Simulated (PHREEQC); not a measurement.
Part of a PHREEQC output (ion-association model, wateq4f.dat) (species under 1e-09 mol/kgw left out):

```
Initial solution 1.

-----------------------------Solution composition------------------------------

	Elements           Molality       Moles

	Cl                2.307e-01   2.307e-01
	Mn(2)             3.500e-04   3.500e-04
	Na                3.600e-02   3.600e-02
	S(-2)             3.600e-02   3.600e-02

----------------------------Description of solution----------------------------

                                       pH  =   0.813      Charge balance
                                       pe  =   4.000
                        Activity of water  =   0.992
                 Ionic strength (mol/kgw)  =   2.309e-01
                       Mass of water (kg)  =   1.000e+00
                 Total alkalinity (eq/kg)  =  -1.940e-01
                       Temperature (°C)  =  20.00
                  Electrical balance (eq)  =  -3.312e-17
 Percent error, 100*(Cat-|An|)/(Cat+|An|)  =  -0.00
                               Iterations  =   9
                                  Total H  = 1.112784e+02
                                  Total O  = 5.550622e+01

----------------------------Distribution of species----------------------------

                                               Log       Log       Log    mole V
   Species          Molality    Activity  Molality  Activity     Gamma  cm³/mol

   H+              1.940e-01   1.539e-01    -0.712    -0.813    -0.101      0.00
   H2O             5.551e+01   9.916e-01     1.744    -0.004     0.000     18.05
Cl            2.307e-01
   Cl-             2.306e-01   1.621e-01    -0.637    -0.790    -0.153     (0)
   MnCl+           7.687e-05   5.621e-05    -4.114    -4.250    -0.136     (0)
   MnCl2           3.770e-06   3.976e-06    -5.424    -5.401     0.023     (0)
   MnCl3-          2.427e-07   1.775e-07    -6.615    -6.751    -0.136     (0)
Mn(2)         3.500e-04
   Mn+2            2.691e-04   8.513e-05    -3.570    -4.070    -0.500     (0)
   MnCl+           7.687e-05   5.621e-05    -4.114    -4.250    -0.136     (0)
   MnCl2           3.770e-06   3.976e-06    -5.424    -5.401     0.023     (0)
   MnCl3-          2.427e-07   1.775e-07    -6.615    -6.751    -0.136     (0)
Na            3.600e-02
   Na+             3.600e-02   2.658e-02    -1.444    -1.575    -0.132     (0)
S(-2)         3.600e-02
   H2S             3.600e-02   3.797e-02    -1.444    -1.421     0.023     (0)
   HS-             3.458e-08   2.411e-08    -7.461    -7.618    -0.157     (0)

------------------------------Saturation indices-------------------------------

  Phase               SI** log IAP   log K(293 K,   1 atm)

  Birnessite      -36.43      7.17   43.60  MnO2
  H2(g)            -9.63    -12.75   -3.13  H2
  H2O(g)           -1.65     -0.00    1.64  H2O
  H2S(g)           -0.48     -1.42   -0.94  H2S
  Halite           -3.94     -2.37    1.57  NaCl
  Hausmannite     -60.01      2.28   62.29  Mn3O4
  Manganite       -22.98      2.36   25.34  MnOOH
  MnCl2:4H2O       -8.16     -5.67    2.49  MnCl2:4H2O
  MnS(Green)      -14.75    -10.87    3.87  MnS
  Nsutite         -35.39      7.17   42.56  MnO2
  O2(g)           -65.67    -68.52   -2.85  O2
  Pyrochroite     -17.65     -2.45   15.20  Mn(OH)2
  Pyrolusite      -35.02      7.17   42.19  MnO2
  Sulfur            3.25    -11.87  -15.12  S

**For a gas, SI = log10(fugacity). Fugacity = pressure * phi / 1 atm.
  For ideal gases, phi = 1.
```

Q: What share of the Mn does its main species hold, and what mean charge does dissolved Mn carry?

A: Mn+2 holds 77 % of the Mn; over all its species the charge per Mn is 1.76.

Precipitation was switched off in this run. Species that the database lacks are ignored. The polysulfide entries of wateq4f.dat were taken out for this run. Rows of some solids may be left out of the saturation table. The pe isn't typed and stays at its default of 4, so the indices of metals, sulfur and redox gases mean little.
